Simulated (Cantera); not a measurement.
Feed: 1 mol TiN, 0.0053 mol C, 9.8 mol N2, held at 1700 Pa.

Method: chemical equilibrium by Gibbs-energy minimisation in Cantera with the NASA 1993 tables (ideal gas, pure condensed phases). Candidate condensed phases: C, Ti, TiC, TiN; 13 gas species. Mutual solubility and eutectic melting of coexisting phases are not modelled. TiN, TiC: taken at fixed stoichiometry. Condensed phases not in the tables: solid solutions among these carbides, nitrides and lower oxides. Equilibrium is a limit: real reactors are often held back by kinetics, nucleation or transport. All values below are at 2298 K.

Base state: N2 1.000, Ti 0.000261 (mole fractions); condensed: TiC(s) + TiN(s).

Problem. What changes in the equilibrium state with this change: TiN replaced by Si3N4?

Solution. 
| species | before | after |
|---|---|---|
| N2 | 1.000 | 0.943 |
| Si | 0 | 0.0538 |
| Si2 | 0 | 0.00104 |
| Ti | 0.000261 | 0 |
| Si2N | 0 | 0.000980 |
| SiN | 0 | 0.000957 |
| Si2C | 0 | 0.000419 |
| TiC(s), mol | 0.00527 | 0 |
| TiN(s), mol | 0.992 | 0 |
| Si(l), mol | 0 | 2.25 |
The tables' values for SiN are old estimates; treat these amounts as uncertain. Further candidate phases: Si, SiC, Si3N4.
